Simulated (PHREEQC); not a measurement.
Part of a PHREEQC output (ion-association model, wateq4f.dat) (species under 1e-09 mol/kgw left out):

```
Initial solution 1.

-----------------------------Solution composition------------------------------

	Elements           Molality       Moles

	B                 1.000e-03   1.000e-03
	Cl                1.200e-03   1.200e-03
	Tma               1.420e-03   1.420e-03

----------------------------Description of solution----------------------------

                                       pH  =   8.235      Charge balance
                                       pe  =   4.000
                        Activity of water  =   1.000
                 Ionic strength (mol/kgw)  =   1.420e-03
                       Mass of water (kg)  =   1.000e+00
                 Total alkalinity (eq/kg)  =   2.200e-04
                       Temperature (°C)  =  75.00
                  Electrical balance (eq)  =  -7.652e-13
 Percent error, 100*(Cat-|An|)/(Cat+|An|)  =  -0.00
                               Iterations  =   8
                                  Total H  = 1.110153e+02
                                  Total O  = 5.550925e+01

----------------------------Distribution of species----------------------------

                                               Log       Log       Log    mole V
   Species          Molality    Activity  Molality  Activity     Gamma  cm³/mol

   OH-             3.516e-05   3.355e-05    -4.454    -4.474    -0.020     (0)
   H+              6.077e-09   5.815e-09    -8.216    -8.235    -0.019      0.00
   H2O             5.551e+01   9.999e-01     1.744    -0.000     0.000     18.48
B             1.000e-03
   H3BO3           8.152e-04   8.154e-04    -3.089    -3.089     0.000     (0)
   H2BO3-          1.848e-04   1.763e-04    -3.733    -3.754    -0.021     (0)
Cl            1.200e-03
   Cl-             1.200e-03   1.145e-03    -2.921    -2.941    -0.020     (0)
Tma           1.420e-03
   Tma+            1.420e-03   1.355e-03    -2.848    -2.868    -0.020     (0)

------------------------------Saturation indices-------------------------------

  Phase               SI** log IAP   log K(348 K,   1 atm)

  H2(g)           -24.47    -27.81   -3.34  H2
  H2O(g)           -0.40     -0.00    0.40  H2O
  O2(g)           -19.85    -22.95   -3.10  O2

**For a gas, SI = log10(fugacity). Fugacity = pressure * phi / 1 atm.
  For ideal gases, phi = 1.
```

What share of the B does its main species hold, and what mean charge does dissolved B carry?

H3BO3 holds 82 % of the B; over all its species the charge per B is -0.18.

This is a speciation only: nothing precipitates in the calculation. Complexes and solids missing from the database can't appear. (CH3)4N+ isn't in the database: it is added as a free cation with an ion size of 4 Å. Away from 25 °C the constants follow the database's enthalpies or fits; those with neither stay at their 25 °C values. Rows of some solids may be left out of the saturation table. The pe isn't typed and stays at its default of 4, so the indices of metals, sulfur and redox gases mean little. Solids whose constants lack an enthalpy keep their 25 °C log K in the table.
